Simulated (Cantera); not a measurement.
Source: NASA polynomial tables (part measured, part estimated), evaluated in Cantera. Values are per mole of reaction as written; species without (g) are pure solids or liquids, kept so even where they would boil at 1 bar. TiO: taken at fixed stoichiometry.

3 Ti2O3 + CH3OH(g) ⇌ 6 TiO + C + 2 H2O2(g), with ΔH° = 1234.8 kJ and ΔS° = 211.1 J/K at 300 K.

Question: How far is the shortcut ΔG° ≈ ΔH°(300 K) − T·ΔS°(300 K) from the full temperature-dependent value at 725, 825, 925, 1025, 1125, 1225 K?

Answer: 
| T (K) | shortcut (kJ) | full (kJ) | difference (kJ) | difference in log10 K |
|---|---|---|---|---|
| 725 | 1081.7 | 1089.8 | -8.0 | 0.58 |
| 825 | 1060.6 | 1072.8 | -12.2 | 0.77 |
| 925 | 1039.5 | 1056.4 | -16.9 | 0.95 |
| 1025 | 1018.4 | 1040.3 | -21.9 | 1.11 |
| 1125 | 997.3 | 1024.4 | -27.1 | 1.26 |
| 1225 | 976.2 | 1008.7 | -32.5 | 1.39 |
The shortcut ignores the heat-capacity change of the reaction.
